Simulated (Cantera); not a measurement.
## Dilute partial oxidation

An isothermal, constant-pressure homogeneous reactor starts with C₂H₄ : O₂ : N₂ = 0.0028 : 0.0037 : 1 (molar parts), equivalence ratio 2.3, at 1025 K and 9.00 bar.

Model: GRI-Mech 3.0 (53 species, 325 reactions), integrated in Cantera. GRI-Mech 3.0 was tuned for natural gas; its chemistry of ethylene as a main component is partial and can be far from experiment.

```csv
t (s),x C₂H₄,x O₂,x CO₂,x HO₂,x CH₃
0.000200,0.00278,0.00368,<1e-12,<1e-12,<1e-12
0.000472,0.00278,0.00368,<1e-12,<1e-12,<1e-12
0.00111,0.00278,0.00368,<1e-12,<1e-12,<1e-12
0.00263,0.00278,0.00368,<1e-12,<1e-12,<1e-12
0.00621,0.00278,0.00368,<1e-12,<1e-12,<1e-12
0.0147,0.00278,0.00368,<1e-12,1.07e-12,<1e-12
0.0346,0.00278,0.00368,<1e-12,3.61e-12,<1e-12
0.0818,0.00278,0.00368,<1e-12,2.06e-11,<1e-12
0.193,0.00278,0.00368,<1e-12,5.83e-10,6.57e-12
0.456,0.000661,0.000187,0.000336,3.96e-7,3.03e-7
1.08,0.000539,1.40e-5,0.000394,1.33e-8,5.27e-8
2.54,0.000515,2.36e-6,0.000401,8.52e-10,1.25e-8
6.00,0.000501,5.08e-7,0.000403,8.30e-11,4.77e-9
```
x: mole fraction; the columns are a selection and need not sum to one.

Equilibrium at this temperature and pressure: C₂H₄ <1e-12, O₂ <1e-12, CO₂ 0.000988, HO₂ <1e-12, CH₃ <1e-12 (gas phase only).
